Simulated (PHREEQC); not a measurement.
Part of a PHREEQC output (ion-association model, wateq4f.dat) (species under 1e-09 mol/kgw left out):

```
Initial solution 1.

-----------------------------Solution composition------------------------------

	Elements           Molality       Moles

	K                 1.500e-02   1.500e-02
	Na                6.200e-01   6.200e-01
	S(6)              3.100e-01   3.100e-01

----------------------------Description of solution----------------------------

                                       pH  =  11.961      Charge balance
                                       pe  =   4.000
                        Activity of water  =   0.985
                 Ionic strength (mol/kgw)  =   7.397e-01
                       Mass of water (kg)  =   1.000e+00
                 Total alkalinity (eq/kg)  =   1.500e-02
                       Temperature (°C)  =  25.00
                  Electrical balance (eq)  =  -2.607e-10
 Percent error, 100*(Cat-|An|)/(Cat+|An|)  =  -0.00
                               Iterations  =   7
                                  Total H  = 1.110274e+02
                                  Total O  = 5.676122e+01

----------------------------Distribution of species----------------------------

                                               Log       Log       Log    mole V
   Species          Molality    Activity  Molality  Activity     Gamma  cm³/mol

   OH-             1.500e-02   9.027e-03    -1.824    -2.044    -0.221     (0)
   H2O             5.551e+01   9.854e-01     1.744    -0.006     0.000     18.07
K             1.500e-02
   K+              1.215e-02   7.499e-03    -1.916    -2.125    -0.209     (0)
   KSO4-           2.853e-03   1.912e-03    -2.545    -2.718    -0.174     (0)
Na            6.200e-01
   Na+             5.202e-01   3.679e-01    -0.284    -0.434    -0.150     (0)
   NaSO4-          9.982e-02   6.691e-02    -1.001    -1.174    -0.174     (0)
S(6)          3.100e-01
   SO4-2           2.073e-01   3.629e-02    -0.683    -1.440    -0.757     (0)
   NaSO4-          9.982e-02   6.691e-02    -1.001    -1.174    -0.174     (0)
   KSO4-           2.853e-03   1.912e-03    -2.545    -2.718    -0.174     (0)

------------------------------Saturation indices-------------------------------

  Phase               SI** log IAP   log K(298 K,   1 atm)

  H2(g)           -31.92    -35.07   -3.15  H2
  H2O(g)           -1.52     -0.01    1.51  H2O
  Mirabilite       -1.26     -2.37   -1.11  Na2SO4:10H2O
  O2(g)           -19.35    -22.25   -2.89  O2
  Thenardite       -2.13     -2.31   -0.18  Na2SO4

**For a gas, SI = log10(fugacity). Fugacity = pressure * phi / 1 atm.
  For ideal gases, phi = 1.
```

**Question.** What share of the K does its main species hold, and what mean charge does dissolved K carry?

**Answer.** K+ holds 81 % of the K; over all its species the charge per K is 0.62.

This is a speciation only: nothing precipitates in the calculation. Ionic strength above about 0.7 mol/kgw puts this run outside the model's range. Rows of some solids may be left out of the saturation table. The pe isn't typed and stays at its default of 4, so the indices of metals, sulfur and redox gases mean little.
